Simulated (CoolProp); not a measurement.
The fluid at 298.15 K and 7.1 MPa is throttled through a valve to 1.49 MPa with no heat exchange. The same conditions are run with several fluids, on thermodynamics alone (safety and materials aside).

Model: reference Helmholtz-energy equation of state of each fluid (n-perfluorobutane: Gao 2022; C3F8 (R218): Lemmon 2006; R1234ze(Z): Akasaka 2019; n-perfluorohexane: Gao 2022; sulfur hexafluoride: Guder 2009), in CoolProp.

| fluid | temperature change (K) | final phase | final density (kg/m³) |
|---|---|---|---|
| n-perfluorobutane | +1.0 | liquid | 1500 |
| C3F8 (R218) | -0.3 | liquid | 1340 |
| R1234ze(Z) | +1.4 | liquid | 1230 |
| n-perfluorohexane | +1.6 | liquid | 1680 |
| sulfur hexafluoride | -18.5 | two-phase, vapour fraction 0.226 | 437 |
